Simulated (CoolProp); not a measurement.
Values from CoolProp's reference Helmholtz-energy equation of state, Akasaka 2012.

Question: For CF3OCH3 (HFE-143m), give the phase and the density (kg/m³), cp (kJ/(kg K)), isothermal compressibility (1/MPa), fugacity coefficient at -22.65 °C and 0.655 MPa.

Answer: 
- -22.65 °C and 0.655 MPa: liquid; density 1240, cp 1.34, isothermal compressibility 0.00234, fugacity coefficient 0.157
